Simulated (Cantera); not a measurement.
A perfectly stirred reactor is fed with 7.87 % CH₄, 18.5 % O₂, 69.6 % N₂, 4.01 % H₂O, equivalence ratio 0.85, at 630 Torr; it is adiabatic with a 700 K inlet, and is followed from long to short residence time, starting on the burning branch (τ in s: 0.17, 0.053, 0.016, 0.0051, 0.0016, 0.00049, 0.00015, 4.7e-05, 1.5e-05).

Detailed kinetics in Cantera: GRI-Mech 3.0 (53 species, 325 reactions).

One state of this run: T (K) = 1900; x CH₄ = 0.000530; x O₂ = 0.0443; x C₂H₂ = 2.67e-7; x CO₂ = 0.0492; x CH₂O = 6.50e-5; x H₂O₂ = 4.17e-7. x: mole fraction; the columns are a selection and need not sum to one.

Task: Which value of τ (s) does it belong to?
(A) 0.00015
(B) 0.0016
(C) 0.053
(D) 0.17

Result: A, 0.00015
